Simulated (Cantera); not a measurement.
Counterflow diffusion flame

A counterflow diffusion flame at 1.00 bar, nozzles 20 mm apart: fuel side 100 % C2H4 at 450 K, oxidiser side 22.0 % O2, 78.0 % N2 at 700 K, fuel mass flux 1 times the oxidiser's; mixture-averaged transport, no radiation.

Cantera simulation using GRI-Mech 3.0 (53 species, 325 reactions); the numbers are that mechanism's predictions, not measurements. GRI-Mech 3.0 was tuned for natural gas; its chemistry of ethylene as a main component is partial and can be far from experiment. GRI-Mech 3.0 has no aromatics or soot, which form on the fuel side of real flames. The maximum strain rate includes the flame's own expansion and is several times the mean.

```
oxidiser flux (kg/m²/s)  max strain (1/s)  mean strain (1/s)  T max (K)  peak x OH  peak x H  peak x NO  peak x CO  peak x C2H2
-----------------------  ----------------  -----------------  ---------  ---------  --------  ---------  ---------  -----------
0.25                                  243               41.9       2357     0.0119   0.00656   0.000661      0.122       0.0994
0.35                                  333               58.6       2342     0.0119   0.00694   0.000615      0.119       0.0990
0.48                                  447               80.4       2326     0.0119   0.00729   0.000577      0.117       0.0983
0.67                                  610                112       2311     0.0118   0.00769   0.000542      0.115       0.0977
0.92                                  820                154       2297     0.0117   0.00807   0.000509      0.113       0.0974
1.3                                  1130                218       2279     0.0116   0.00847   0.000468      0.111       0.0965
1.8                                  1540                301       2260     0.0114   0.00882   0.000423      0.109       0.0953
2.5                                  2080                419       2237     0.0111   0.00911   0.000373      0.108       0.0936
3.4                                  2760                569       2213     0.0107   0.00934   0.000324      0.107       0.0917
4.7                                  3720                787       2185     0.0103   0.00951   0.000269      0.106       0.0890
```
x: mole fraction; the columns are a selection and need not sum to one.
